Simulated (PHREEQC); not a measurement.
Predominance of Cd at 25 °C: total Cd 3e-05 mol/kgw, in an inert sodium salt; pH is set by adding NaOH or an inert acid, and the ionic strength runs from 0.10 to 0.49 mol/kgw over the map. No CO2 enters from the air. The second axis is log10 of total C(4) in mol/kgw; Cd is present as Cd, under 0.21 atm of O2. The run lets Cd(OH)2, Otavite precipitate or redissolve, and no other solid.  Each point names the form that holds most of the Cd.

The numbers come from PHREEQC with the ion-association model, wateq4f.dat.

```
log total C(4) | pH from 2 to 12 in steps of 0.83
    -1 | a a a a a b b b b b b b c
 -1.42 | a a a a a b b b b b b b c
 -1.83 | a a a a a b b b b b b b c
 -2.25 | a a a a a a b b b b b b c
 -2.67 | a a a a a a b b b b b b c
 -3.08 | a a a a a a b b b b b c c
  -3.5 | a a a a a a a b b b b c c
 -3.92 | a a a a a a a b b b b c c
 -4.33 | a a a a a a a a b b c c c
 -4.75 | a a a a a a a a a b c c c
 -5.17 | a a a a a a a a a a c c c
 -5.58 | a a a a a a a a a c c c c
    -6 | a a a a a a a a a c c c c
```

Key: a = Cd+2, b = Otavite (solid), c = Cd(OH)2 (solid).

Phases and species missing from the database can't appear, and slow reactions may keep a real system off this map.
